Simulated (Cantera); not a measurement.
An adiabatic, constant-pressure homogeneous reactor starts with C₂H₄ : O₂ : N₂ = 1 : 2.73 : 10.3 (molar parts), equivalence ratio 1.1, at 1550 K and 5.60 bar. Integrator tolerance rtol = 1e-08.

Model: GRI-Mech 3.0 (53 species, 325 reactions), integrated in Cantera. GRI-Mech 3.0 was tuned for natural gas; its chemistry of ethylene as a main component is partial and can be far from experiment. Above 3000 K some thermodynamic fits are extrapolated.

### Question
What does this change do: C2H4 1 to 0.37 parts?

### Answer
```csv
quantity,before,after
time of steepest temperature rise,6.43 µs,8.63 µs
temperature at 2.00 s,2992 K,2427 K
equilibrium temperature,2992 K,2427 K
x(C₂H₄) at 2.00 s,<1e-12 (gas-phase equilibrium <1e-12),<1e-12 (gas-phase equilibrium <1e-12)
x(O₂) at 2.00 s,0.0146 (gas-phase equilibrium 0.0146),0.112 (gas-phase equilibrium 0.112)
x(HCO) at 2.00 s,2.57e-7 (gas-phase equilibrium 2.57e-7),1.90e-10 (gas-phase equilibrium 1.90e-10)
x(CH₃) at 2.00 s,<1e-12 (gas-phase equilibrium <1e-12),<1e-12 (gas-phase equilibrium <1e-12)
x(NO) at 2.00 s,0.0117 (gas-phase equilibrium 0.0117),0.0145 (gas-phase equilibrium 0.0145)
x(CO) at 2.00 s,0.0714 (gas-phase equilibrium 0.0714),0.00168 (gas-phase equilibrium 0.00168)
```
